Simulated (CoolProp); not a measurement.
A simple Rankine cycle with R1234ze(E): condensing at 322.15 K, boiler at 2.45 MPa, turbine inlet 377.5 K, turbine efficiency 0.85, pump efficiency 0.7, no recuperator. Each further row changes one setting.

Values from CoolProp's reference Helmholtz-energy equation of state, Thol 2016.

| case | thermal efficiency (%) | net work (kJ/kg) | heat in (kJ/kg) | turbine exit temperature (K) | volume ratio over the turbine |
|---|---|---|---|---|---|
| as stated | 7.6 | 13.8 | 182 | 342.1 | 2.81 |
| turbine inlet 397.5 K | 7.6 | 15.9 | (withheld) | 365.0 | 2.68 |
| condensing temperature 314.15 K | 8.9 | 17.3 | 194 | (withheld) | 3.50 |
| boiler pressure 1.72 MPa | 5.0 | (withheld) | 195 | 358.3 | 1.83 |
| turbine efficiency 0.75 | 6.5 | 11.9 | 182 | 343.8 | 2.84 |

Q: Complete the blanks.

A: 
- turbine inlet 397.5 K, heat in (kJ/kg): 209
- condensing temperature 314.15 K, turbine exit temperature (K): 335.6
- boiler pressure 1.72 MPa, net work (kJ/kg): 9.84
